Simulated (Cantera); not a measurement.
Thermodynamics of abatement and gas-phase synthesis, feed NF3 + SO2 + O2

Feed: 1 mol NF3, 0.042 mol SO2, 0.35 mol O2, equilibrated at 1448.15 K and 52.0 Pa.

Method: chemical equilibrium by Gibbs-energy minimisation in Cantera with the NASA 1993 tables (ideal gas, pure condensed phases). Candidate condensed phases: S; 35 gas species. The tables' values for SOF2 are old estimates; treat these amounts as uncertain. Equilibrium is a limit: real reactors are often held back by kinetics, nucleation or transport.

The x(F) is 0.765, the x(N2) is 0.131 and the x(O2) is 0.0927. The x(SO2F2) is 0.00664, the x(SOF2) is 0.00242 and the x(SO2) is 0.00180. The x(NO) is 0.000254. The x(SF4) is 0.000111 and the x(F2) is 6.62e-5. The gas amount comes out as 3.826 mol and the log10 activity of S(l) (absent) is -12.09.
